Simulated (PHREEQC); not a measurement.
**Metal-bearing waste water: an equilibrium model**

Make-up at 16 °C: 0.051 mol/kgw NiSO4 and 5.9e-05 mol/kgw H3AsO4. Closed to the air; pH follows from the charge balance.

Equilibrium calculation in PHREEQC: ion-association model, wateq4f.dat.

Each row changes one thing in this solution. This is a speciation only: nothing precipitates in the calculation.

```tsv
case	pH	ionic strength (mol/kgw)
as made	4.60	0.122
H3AsO4 left out	6.18	0.122
NiSO4 from 0.051 to 0.0102 mol/kgw	4.41	0.0297
NiSO4 from 0.051 to 0.0765 mol/kgw	4.66	0.173
NiSO4 left out	4.24	5.85e-5
0.0034 mol/kgw NaHCO3 added	5.96	0.123
diluted 5-fold with water	5.10	0.0297
```

Species that the database lacks are ignored. In wateq4f.dat the enthalpy of Ni(OH)2 has the wrong sign, so its saturation index can't be trusted away from 25 °C. The database has no arsenate complexes of Ni.
